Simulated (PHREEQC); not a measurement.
PHREEQC input (ion-association model, phreeqc.dat):

```
SOLUTION 1
  temp 20
  units mol/kgw
  pH 7 charge
  F 0.183
  Si 0.016
  N(-3) 0.032
  P 4.3e-05
  Cl 0.13
END
```

Output (species under 1e-08 mol/kgw left out):

```
Initial solution 1.

-----------------------------Solution composition------------------------------

	Elements           Molality       Moles

	Cl                1.300e-01   1.300e-01
	F                 1.830e-01   1.830e-01
	N(-3)             3.200e-02   3.200e-02
	P                 4.300e-05   4.300e-05
	Si                1.600e-02   1.600e-02

----------------------------Description of solution----------------------------

                                       pH  =   0.977      Charge balance
                                       pe  =   4.000
    Specific Conductance (µS/cm,  20°C)  = 41243
                        Density (g/cm³)  =   1.00281
                               Volume (L)  =   1.00651
                        Activity of water  =   0.993
                 Ionic strength (mol/kgw)  =   1.791e-01
                       Mass of water (kg)  =   1.000e+00
                 Total alkalinity (eq/kg)  =  -2.810e-01
                       Temperature (°C)  =  20.00
                  Electrical balance (eq)  =   7.032e-12
 Percent error, 100*(Cat-|An|)/(Cat+|An|)  =   0.00
                               Iterations  =  10
                                  Total H  = 1.113576e+02
                                  Total O  = 5.550639e+01

----------------------------Distribution of species----------------------------

                                               Log       Log       Log    mole V
   Species          Molality    Activity  Molality  Activity     Gamma  cm³/mol

   H+              1.311e-01   1.053e-01    -0.882    -0.977    -0.095      0.00
   H2O             5.551e+01   9.933e-01     1.744    -0.003     0.000     18.05
Cl            1.300e-01
   Cl-             1.300e-01   9.432e-02    -0.886    -1.025    -0.139     18.26
F             1.830e-01
   HF              8.560e-02   8.921e-02    -1.068    -1.050     0.018     12.26
   SiF6-2          1.600e-02   4.995e-03    -1.796    -2.301    -0.506     43.64
   F-              8.603e-04   6.174e-04    -3.065    -3.209    -0.144     -1.03
   HF2-            2.691e-04   2.026e-04    -3.570    -3.693    -0.123     22.16
N(-3)         3.200e-02
   NH4+            3.200e-02   2.219e-02    -1.495    -1.654    -0.159     18.06
P             4.300e-05
   H3PO4           3.928e-05   4.094e-05    -4.406    -4.388     0.018     47.12
   H2PO4-          3.718e-06   2.805e-06    -5.430    -5.552    -0.122     33.86
Si            1.600e-02
   SiF6-2          1.600e-02   4.995e-03    -1.796    -2.301    -0.506     43.64

------------------------------Saturation indices-------------------------------

  Phase               SI** log IAP   log K(293 K,   1 atm)

  Chalcedony       -5.91     -9.52   -3.61  SiO2
  H2(g)            -9.99    -13.08   -3.09  H2
  H2O(g)           -1.64     -0.00    1.63  H2O
  NH3(g)          -11.98    -10.08    1.90  NH3
  O2(g)           -65.01    -67.86   -2.85  O2
  Quartz           -5.47     -9.52   -4.06  SiO2
  SiO2(a)          -6.77     -9.52   -2.75  SiO2

**For a gas, SI = log10(fugacity). Fugacity = pressure * phi / 1 atm.
  For ideal gases, phi = 1.
```

This is a speciation only: nothing precipitates in the calculation. SiF6-2 is the database's only silicon fluoride. Rows of some solids may be left out of the saturation table. The pe isn't typed and stays at its default of 4, so the indices of metals, sulfur and redox gases mean little. The printed conductance leaves out ions that have no diffusion coefficient in the database.
